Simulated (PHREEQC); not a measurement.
Part of a PHREEQC output (ion-association model, wateq4f.dat) (species under 1e-09 mol/kgw left out):

```
Initial solution 1.

-----------------------------Solution composition------------------------------

	Elements           Molality       Moles

	F                 3.100e-01   3.100e-01
	N(-3)             1.000e-01   1.000e-01
	Na                3.000e-05   3.000e-05
	S(6)              8.400e-03   8.400e-03
	Si                5.000e-02   5.000e-02

----------------------------Description of solution----------------------------

                                       pH  =   1.919      Charge balance
                                       pe  =   4.000
                        Activity of water  =   0.997
                 Ionic strength (mol/kgw)  =   1.676e-01
                       Mass of water (kg)  =   1.000e+00
                 Total alkalinity (eq/kg)  =  -2.268e-01
                       Temperature (°C)  =  30.00
                  Electrical balance (eq)  =  -3.835e-11
 Percent error, 100*(Cat-|An|)/(Cat+|An|)  =  -0.00
                               Iterations  =  13
                                  Total H  = 1.114397e+02
                                  Total O  = 5.554004e+01

----------------------------Distribution of species----------------------------

                                               Log       Log       Log    mole V
   Species          Molality    Activity  Molality  Activity     Gamma  cm³/mol

   H+              1.499e-02   1.204e-02    -1.824    -1.919    -0.095      0.00
   H2O             5.551e+01   9.969e-01     1.744    -0.001     0.000     18.09
F             3.100e-01
   SiF6-2          4.994e-02   1.567e-02    -1.302    -1.805    -0.503     (0)
   HF              9.251e-03   9.615e-03    -2.034    -2.017     0.017     (0)
   F-              6.758e-04   4.861e-04    -3.170    -3.313    -0.143     (0)
   H2F2            1.932e-04   2.008e-04    -3.714    -3.697     0.017     (0)
   HF2-            2.584e-05   1.858e-05    -4.588    -4.731    -0.143     (0)
   NaF             6.022e-09   6.259e-09    -8.220    -8.203     0.017     (0)
N(-3)         1.000e-01
   NH4+            9.830e-02   7.395e-02    -1.007    -1.131    -0.124     (0)
   NH4SO4-         1.703e-03   1.275e-03    -2.769    -2.895    -0.126     (0)
   NH3             4.952e-09   4.952e-09    -8.305    -8.305     0.000     (0)
Na            3.000e-05
   Na+             2.979e-05   2.238e-05    -4.526    -4.650    -0.124     (0)
   NaSO4-          2.049e-07   1.548e-07    -6.688    -6.810    -0.122     (0)
   NaF             6.022e-09   6.259e-09    -8.220    -8.203     0.017     (0)
S(6)          8.400e-03
   SO4-2           4.329e-03   1.338e-03    -2.364    -2.874    -0.510     (0)
   HSO4-           2.368e-03   1.751e-03    -2.626    -2.757    -0.131     (0)
   NH4SO4-         1.703e-03   1.275e-03    -2.769    -2.895    -0.126     (0)
   NaSO4-          2.049e-07   1.548e-07    -6.688    -6.810    -0.122     (0)
Si            5.000e-02
   SiF6-2          4.994e-02   1.567e-02    -1.302    -1.805    -0.503     (0)
   H4SiO4          5.578e-05   5.797e-05    -4.254    -4.237     0.017     (0)

------------------------------Saturation indices-------------------------------

  Phase               SI** log IAP   log K(303 K,   1 atm)

  Chalcedony       -0.74     -4.23   -3.49  SiO2
  Cristobalite     -0.71     -4.23   -3.52  SiO2
  H2(g)           -11.84    -15.01   -3.17  H2
  H2O(g)           -1.38     -0.00    1.38  H2O
  Mirabilite      -11.30    -12.19   -0.88  Na2SO4:10H2O
  NH3(g)           -9.98     -8.31    1.67  NH3
  O2(g)           -57.85    -60.78   -2.93  O2
  Quartz           -0.33     -4.23   -3.91  SiO2
  Silicagel        -1.27     -4.23   -2.96  SiO2
  SiO2(a)          -1.56     -4.23   -2.67  SiO2
  Thenardite      -11.99    -12.17   -0.19  Na2SO4

**For a gas, SI = log10(fugacity). Fugacity = pressure * phi / 1 atm.
  For ideal gases, phi = 1.
```

Task: What share of the F does its main species hold, and what mean charge does dissolved F carry?

Result: SiF6-2 holds 97 % of the F; over all its species the charge per F is -0.32.

Precipitation was switched off in this run. SiF6-2 is the database's only silicon fluoride. Rows of some solids may be left out of the saturation table. The pe isn't typed and stays at its default of 4, so the indices of metals, sulfur and redox gases mean little.
